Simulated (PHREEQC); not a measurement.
Part of a PHREEQC output (ion-association model, phreeqc.dat) (species under 1e-09 mol/kgw left out):

```
Initial solution 1.

-----------------------------Solution composition------------------------------

	Elements           Molality       Moles

	F                 1.724e-01   1.724e-01
	N(-3)             7.400e-02   7.400e-02
	Si                1.400e-03   1.400e-03

----------------------------Description of solution----------------------------

                                       pH  =   2.936      Charge balance
                                       pe  =   4.000
    Specific Conductance (µS/cm,  25°C)  = 7701
                        Density (g/cm³)  =   0.99914
                               Volume (L)  =   1.00561
                        Activity of water  =   0.996
                 Ionic strength (mol/kgw)  =   7.679e-02
                       Mass of water (kg)  =   1.000e+00
                 Total alkalinity (eq/kg)  =  -9.840e-02
                       Temperature (°C)  =  25.00
                  Electrical balance (eq)  =   2.797e-16
 Percent error, 100*(Cat-|An|)/(Cat+|An|)  =   0.00
                               Iterations  =  11
                                  Total H  = 1.114012e+02
                                  Total O  = 5.550622e+01

----------------------------Distribution of species----------------------------

                                               Log       Log       Log    mole V
   Species          Molality    Activity  Molality  Activity     Gamma  cm³/mol

   H+              1.386e-03   1.159e-03    -2.858    -2.936    -0.078      0.00
   H2O             5.551e+01   9.962e-01     1.744    -0.002     0.000     18.07
F             1.724e-01
   HF              7.518e-02   7.652e-02    -1.124    -1.116     0.008     12.50
   F-              5.635e-02   4.403e-02    -1.249    -1.356    -0.107     -1.08
   HF2-            1.623e-02   1.293e-02    -1.790    -1.889    -0.099     22.29
   SiF6-2          1.400e-03   5.723e-04    -2.854    -3.242    -0.388     43.50
N(-3)         7.400e-02
   NH4+            7.400e-02   5.677e-02    -1.131    -1.246    -0.115     18.15
   NH3             2.743e-08   2.792e-08    -7.562    -7.554     0.008     24.42
Si            1.400e-03
   SiF6-2          1.400e-03   5.723e-04    -2.854    -3.242    -0.388     43.50

------------------------------Saturation indices-------------------------------

  Phase               SI** log IAP   log K(298 K,   1 atm)

  Chalcedony       -9.99    -13.54   -3.55  SiO2
  H2(g)           -13.92    -17.02   -3.10  H2
  H2O(g)           -1.50     -0.00    1.50  H2O
  NH3(g)           -9.35     -7.55    1.80  NH3
  O2(g)           -55.45    -58.34   -2.89  O2
  Quartz           -9.56    -13.54   -3.98  SiO2
  SiO2(a)         -10.83    -13.54   -2.71  SiO2

**For a gas, SI = log10(fugacity). Fugacity = pressure * phi / 1 atm.
  For ideal gases, phi = 1.
```

**Question.** What share of the F does its main species hold, and what mean charge does dissolved F carry?

**Answer.** HF holds 44 % of the F; over all its species the charge per F is -0.44.

Precipitation was switched off in this run. SiF6-2 is the database's only silicon fluoride. Rows of some solids may be left out of the saturation table. The pe isn't typed and stays at its default of 4, so the indices of metals, sulfur and redox gases mean little. The printed conductance leaves out ions that have no diffusion coefficient in the database.
